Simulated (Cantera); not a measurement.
A Cantera script and what it prints.

```python
import numpy as np
import cantera as ct

gas_names = """
    CL2 NaCL SiCL2
""".split()
cond_names = """
    Fe(a) Fe(c) Fe(d) Fe(L) FeCL3(s) FeCL3(L) Na(cr) Na(L) FeCL2(s) FeCL2(L) Si(cr) Si(L)
""".split()


# ... load() reads the species with a 1 bar reference pressure and builds the phases ...
species = {s.name: s for s in load("nasa_gas.yaml", gas_names) + load("nasa_condensed.yaml", cond_names)}
# Each term lists the table entries of one substance; the one whose range holds T is used.
reactions = {
    '0.6667 Fe + Cl2(g) = 0.6667 FeCl3':
        [(-0.6666666666666666, ['Fe(a)', 'Fe(c)', 'Fe(d)', 'Fe(L)']), (-1, ['CL2']), (0.6666666666666666, ['FeCL3(s)', 'FeCL3(L)'])],
    '2 Na + Cl2(g) = 2 NaCl(g)':
        [(-2, ['Na(cr)', 'Na(L)']), (-1, ['CL2']), (2, ['NaCL'])],
    'Fe + Cl2(g) = FeCl2':
        [(-1, ['Fe(a)', 'Fe(c)', 'Fe(d)', 'Fe(L)']), (-1, ['CL2']), (1, ['FeCL2(s)', 'FeCL2(L)'])],
    'Si + Cl2(g) = SiCl2(g)':
        [(-1, ['Si(cr)', 'Si(L)']), (-1, ['CL2']), (1, ['SiCL2'])],
}


def pick(names, T):
    return next(species[n] for n in names if species[n].thermo.min_temp <= T <= species[n].thermo.max_temp)


results = []
for label, terms in reactions.items():
    print(label)
    print("     T/K   dH/kJ  dS/(J/K)   dG/kJ   log10 K")
    for T in [300, 473, 573, 673, 773, 873, 973, 1073]:
        used = [(nu, pick(names, T)) for nu, names in terms]
        dH = sum(nu * s.thermo.h(T) for nu, s in used) / 1e6
        dS = sum(nu * s.thermo.s(T) for nu, s in used) / 1e3
        dG = dH - T * dS / 1e3
        logK = -dG * 1e6 / (ct.gas_constant * T * np.log(10))
        results.append((label, T, dH, dS, dG, logK, [s.name for _, s in used]))
        print(f"{T:8g} {dH:8.1f} {dS:8.1f} {dG:8.1f} {logK:8.2f}")
```

Result:

```
0.6667 Fe + Cl2(g) = 0.6667 FeCl3
     T/K   dH/kJ  dS/(J/K)   dG/kJ   log10 K
     300   -266.2   -146.3   -222.3    38.71
     473   -263.3   -138.7   -197.7    21.83
     573   -260.9   -134.1   -184.0    16.78
     673   -229.1    -79.4   -175.7    13.63
     773   -226.2    -75.3   -167.9    11.35
     873   -223.5    -72.1   -160.6     9.61
     973   -221.3    -69.7   -153.5     8.24
    1073   -220.3    -68.7   -146.6     7.14
2 Na + Cl2(g) = 2 NaCl(g)
     T/K   dH/kJ  dS/(J/K)   dG/kJ   log10 K
     300   -362.9    133.8   -403.0    70.17
     473   -372.1    109.2   -423.8    46.80
     573   -374.4    104.8   -434.5    39.60
     673   -376.5    101.4   -444.8    34.52
     773   -378.6     98.5   -454.7    30.73
     873   -380.5     96.2   -464.5    27.79
     973   -382.5     94.1   -474.0    25.45
    1073   -384.4     92.2   -483.3    23.53
Fe + Cl2(g) = FeCl2
     T/K   dH/kJ  dS/(J/K)   dG/kJ   log10 K
     300   -341.8   -132.3   -302.1    52.60
     473   -338.9   -124.7   -279.9    30.91
     573   -337.4   -121.8   -267.6    24.39
     673   -336.0   -119.5   -255.6    19.83
     773   -334.6   -117.6   -243.7    16.47
     873   -333.6   -116.4   -232.0    13.88
     973   -289.8    -70.2   -221.4    11.89
    1073   -289.7    -70.1   -214.5    10.44
Si + Cl2(g) = SiCl2(g)
     T/K   dH/kJ  dS/(J/K)   dG/kJ   log10 K
     300   -168.6     39.4   -180.5    31.42
     473   -169.2     37.9   -187.1    20.67
     573   -169.7     37.0   -190.9    17.40
     673   -170.2     36.2   -194.5    15.10
     773   -170.7     35.4   -198.1    13.39
     873   -171.3     34.7   -201.6    12.06
     973   -171.9     34.0   -205.1    11.01
    1073   -172.6     33.4   -208.4    10.15
```

Cantera with NASA thermochemical tables; ideal gases at 1 bar, condensed phases pure. Condensed species are held in their standard states even where they would react or evaporate.
